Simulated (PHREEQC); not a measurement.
PHREEQC input (ion-association model, phreeqc.dat):

```
SOLUTION 1
  temp 27
  units mmol/kgw
  pH 7 charge
  F 31
  K 16
END
```

Output (species under 1e-10 mol/kgw left out):

```
Initial solution 1.

-----------------------------Solution composition------------------------------

	Elements           Molality       Moles

	F                 3.100e-02   3.100e-02
	K                 1.600e-02   1.600e-02

----------------------------Description of solution----------------------------

                                       pH  =   3.204      Charge balance
                                       pe  =   4.000
    Specific Conductance (µS/cm,  27°C)  = 2193
                        Density (g/cm³)  =   0.99742
                               Volume (L)  =   1.00382
                        Activity of water  =   0.999
                 Ionic strength (mol/kgw)  =   1.670e-02
                       Mass of water (kg)  =   1.000e+00
                 Total alkalinity (eq/kg)  =  -1.500e-02
                       Temperature (°C)  =  27.00
                  Electrical balance (eq)  =  -3.652e-13
 Percent error, 100*(Cat-|An|)/(Cat+|An|)  =  -0.00
                               Iterations  =   7
                                  Total H  = 1.110274e+02
                                  Total O  = 5.550622e+01

----------------------------Distribution of species----------------------------

                                               Log       Log       Log    mole V
   Species          Molality    Activity  Molality  Activity     Gamma  cm³/mol

   H+              6.986e-04   6.257e-04    -3.156    -3.204    -0.048      0.00
   H2O             5.551e+01   9.992e-01     1.744    -0.000     0.000     18.08
F             3.100e-02
   F-              1.587e-02   1.390e-02    -1.800    -1.857    -0.058     -1.21
   HF              1.347e-02   1.352e-02    -1.871    -1.869     0.002     12.59
   HF2-            8.325e-04   7.318e-04    -3.080    -3.136    -0.056     22.24
K             1.600e-02
   K+              1.600e-02   1.402e-02    -1.796    -1.853    -0.057      9.16

------------------------------Saturation indices-------------------------------

  Phase               SI** log IAP   log K(300 K,   1 atm)

  H2(g)           -14.46    -17.57   -3.11  H2
  H2O(g)           -1.45     -0.00    1.45  H2O
  O2(g)           -53.70    -56.61   -2.91  O2

**For a gas, SI = log10(fugacity). Fugacity = pressure * phi / 1 atm.
  For ideal gases, phi = 1.
```

This is a speciation only: nothing precipitates in the calculation. Complexes and solids missing from the database can't appear. Rows of some solids may be left out of the saturation table. The pe isn't typed and stays at its default of 4, so the indices of metals, sulfur and redox gases mean little. The printed conductance leaves out ions that have no diffusion coefficient in the database.
